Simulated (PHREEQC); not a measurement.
PHREEQC input (ion-association model, wateq4f.dat):

```
SOLUTION 1
  temp 25
  units mol/kgw
  pH 7 charge
  K 0.16662
  Si 0.00011
  C(4) 0.0032
END
```

Output:

```
Initial solution 1.

-----------------------------Solution composition------------------------------

	Elements           Molality       Moles

	C(4)              3.200e-03   3.200e-03
	K                 1.666e-01   1.666e-01
	Si                1.100e-04   1.100e-04

----------------------------Description of solution----------------------------

                                       pH  =  13.064      Charge balance
                                       pe  =   4.000
                        Activity of water  =   0.994
                 Ionic strength (mol/kgw)  =   1.699e-01
                       Mass of water (kg)  =   1.000e+00
                 Total alkalinity (eq/kg)  =   1.666e-01
                       Total CO2 (mol/kg)  =   3.200e-03
                       Temperature (°C)  =  25.00
                  Electrical balance (eq)  =  -3.778e-14
 Percent error, 100*(Cat-|An|)/(Cat+|An|)  =  -0.00
                               Iterations  =  11
                                  Total H  = 1.111727e+02
                                  Total O  = 5.567630e+01

----------------------------Distribution of species----------------------------

                                               Log       Log       Log    mole V
   Species          Molality    Activity  Molality  Activity     Gamma  cm³/mol

   OH-             1.600e-01   1.152e-01    -0.796    -0.938    -0.143     (0)
   H+              1.074e-13   8.638e-14   -12.969   -13.064    -0.095      0.00
   H2O             5.551e+01   9.944e-01     1.744    -0.002     0.000     18.07
C(4)          3.200e-03
   CO3-2           3.197e-03   1.045e-03    -2.495    -2.981    -0.486     (0)
   HCO3-           2.546e-06   1.925e-06    -5.594    -5.716    -0.121     (0)
   CO2             3.615e-13   3.759e-13   -12.442   -12.425     0.017     (0)
H(0)          1.016e-37
   H2              5.080e-38   5.283e-38   -37.294   -37.277     0.017     (0)
K             1.666e-01
   K+              1.666e-01   1.207e-01    -0.778    -0.918    -0.140     (0)
O(0)          2.841e-18
   O2              1.421e-18   1.477e-18   -17.848   -17.831     0.017     (0)
Si            1.100e-04
   H2SiO4-2        7.014e-05   2.292e-05    -4.154    -4.640    -0.486     (0)
   H3SiO4-         3.984e-05   2.911e-05    -4.400    -4.536    -0.136     (0)
   H4SiO4          1.640e-08   1.705e-08    -7.785    -7.768     0.017     (0)

------------------------------Saturation indices-------------------------------

  Phase               SI** log IAP   log K(298 K,   1 atm)

  Chalcedony       -4.21     -7.76   -3.55  SiO2
  CO2(g)          -10.96    -12.42   -1.47  CO2
  Cristobalite     -4.18     -7.76   -3.59  SiO2
  H2(g)           -34.13    -37.28   -3.15  H2
  H2O(g)           -1.51     -0.00    1.51  H2O
  O2(g)           -14.94    -17.83   -2.89  O2
  Quartz           -3.78     -7.76   -3.98  SiO2
  Silicagel        -4.75     -7.76   -3.02  SiO2
  SiO2(a)          -5.05     -7.76   -2.71  SiO2

**For a gas, SI = log10(fugacity). Fugacity = pressure * phi / 1 atm.
  For ideal gases, phi = 1.
```

Precipitation was switched off in this run. Rows of some solids may be left out of the saturation table. The pe isn't typed and stays at its default of 4, so the indices of metals, sulfur and redox gases mean little.
